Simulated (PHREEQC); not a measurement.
H2SO4 is added in steps, without added water, to 1 kg of water holding 0.28 mol/kgw HF, 3.8e-05 mol/kgw H2SiF6 and 4.1e-05 mol/kgw H3AsO4, at 25 °C. Oxygen is held at 0.21 atm. CO2 is held at log p = -3.4 (atm). No solid was allowed to form.

Base run: PHREEQC, ion-association model, wateq4f.dat. Each further column changes one thing. The table gives HSO4- (mol/kgw).

```tsv
H2SO4 added (mol)	base	metal-ligand complexes left out	Davies equation for every ion	Debye-Hückel limiting law	all activity coefficients set to 1
0	0	0	0	0	0
0.0018	0.000869	0.000869	0.000858	0.000823	0.00103
0.0036	0.00180	0.00180	0.00178	0.00170	0.00216
0.0054	0.00280	0.00280	0.00276	0.00262	0.00335
0.0072	0.00385	0.00385	0.00380	0.00359	0.00462
0.009	0.00495	0.00495	0.00488	0.00459	0.00595
0.0108	0.00610	0.00610	0.00601	[?]	0.00733
0.0132	0.00769	0.00769	0.00757	0.00705	[?]
0.015	0.00893	0.00893	0.00878	[?]	0.0107
0.0168	0.0102	0.0102	0.0100	0.00926	0.0122
0.0186	0.0115	0.0115	0.0113	[?]	0.0137
0.0204	0.0128	0.0128	0.0126	0.0115	0.0153
0.0222	0.0142	0.0142	0.0139	0.0127	0.0169
0.024	0.0155	0.0155	0.0153	0.0139	0.0185
```

### Question
Some entries are withheld; supply them.

### Answer

- 0.0108, Debye-Hückel limiting law: 0.00562
- 0.0132, all activity coefficients set to 1: 0.00923
- 0.015, Debye-Hückel limiting law: 0.00814
- 0.0186, Debye-Hückel limiting law: 0.0104

wateq4f.dat counts part of the HF as a dimer, H2F2, which phreeqc.dat doesn't know; its constant is uncertain. SiF6-2 is the database's only silicon fluoride.
